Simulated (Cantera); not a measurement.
A perfectly stirred reactor is fed with C₂H₄ : O₂ : N₂ = 1 : 4.62 : 17.4 (molar parts), at 8.80 bar; it is adiabatic with a 548 K inlet, and is followed from long to short residence time, starting on the burning branch (τ in s: 0.092, 0.038, 0.015, 0.0062, 0.0025, 0.001, 0.00042, 0.00017, 7e-05).

Cantera simulation using GRI-Mech 3.0 (53 species, 325 reactions); the numbers are that mechanism's predictions, not measurements. GRI-Mech 3.0 was tuned for natural gas; its chemistry of ethylene as a main component is partial and can be far from experiment.

One state of this run: T (K) = 2095; x C₂H₄ = 3.31e-6; x O₂ = 0.0701; x H₂O = 0.0860; x HO₂ = 3.30e-6; x O = 0.000159; x NO₂ = 8.74e-7; x CH₂ = 2.10e-8. x: mole fraction; the columns are a selection and need not sum to one.

### Question
Which value of τ (s) does it belong to?
(A) 0.00017
(B) 0.015
(C) 0.00042
(D) 0.0062

### Answer
B, 0.015
